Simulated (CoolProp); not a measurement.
Vapour-liquid equilibrium of R125 (1) + CF3OCH3 (HFE-143m) (2) at 0.514 MPa; x and y are mole fractions of (1).

Model: multi-fluid Helmholtz-energy mixture model, Lemmon 2005 and Akasaka 2012; pair parameters Bell 2016, in CoolProp.

Question: Give the bubble temperature and the first vapour's composition at x = 0.125, 0.35, 0.425. Is there an azeotrope?

Answer: x = 0.125: 289.7 K, y = 0.227; x = 0.35: 281.8 K, y = 0.540; x = 0.425: 279.5 K, y = 0.621. No azeotrope shows between x = 0.05 and 0.95.

Pair parameters are fitted to limited data, so mixtures are less certain than the pure fluids.
